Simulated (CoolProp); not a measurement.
Properties of CF3OCH3 (HFE-143m) along the isobar 0.772 MPa.

Model: reference Helmholtz-energy equation of state, Akasaka 2012, in CoolProp.

| T (K) | phase | density (kg/m³) | isothermal compressibility (1/MPa) |
|---|---|---|---|
| 311.6 | gas | [?] | 1.641 |
| 316.1 | gas | 35.37 | 1.607 |
| 320.6 | gas | 34.46 | 1.579 |
| 325 | gas | [?] | 1.556 |
| 329.5 | gas | 32.84 | 1.536 |
| 334 | gas | [?] | 1.519 |
| 338.4 | gas | 31.44 | 1.503 |
| 342.9 | gas | 30.80 | [?] |
| 347.4 | gas | 30.19 | 1.477 |
| 351.8 | gas | 29.63 | 1.466 |
| 356.3 | gas | [?] | 1.456 |
| 360.8 | gas | 28.56 | 1.447 |
| 365.2 | gas | 28.07 | [?] |

**Question.** What belongs in the gaps?

**Answer.** 
- 311.6, density (kg/m³): 36.39
- 325, density (kg/m³): 33.63
- 334, density (kg/m³): 32.11
- 342.9, isothermal compressibility (1/MPa): 1.490
- 356.3, density (kg/m³): 29.08
- 365.2, isothermal compressibility (1/MPa): 1.438
